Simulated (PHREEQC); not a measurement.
1 kg of water holding 0.21 mol H3BO3, 0.0063 mol MgSO4 and 0.57 mol KCl is evaporated at 25 °C; the solids stay in contact with the brine. The system is closed to CO2. Solids allowed: Arcanite, Bischofite, Brucite, Carnallite, Epsomite, Hexahydrite, Kainite, Kieserite, Leonite, Misenite, Schoenite, Sylvite, Boric_acid,s, KB5O8:4H2O, K2B4O7:4H2O, MgCl2_4H2O. Others were left out.

The series has 28 steps of water left (kg), from 1 to 0.005012.

The numbers come from PHREEQC with the Pitzer model, pitzer.dat.

Which solids form, in which order, and at which step of the series does each first stand?

Boric_acid,s from water left = 0.1407 kg (pH 3.22); Sylvite from water left = 0.09502 kg (pH 3.15); Arcanite from water left = 0.0293 kg (pH 3.23).
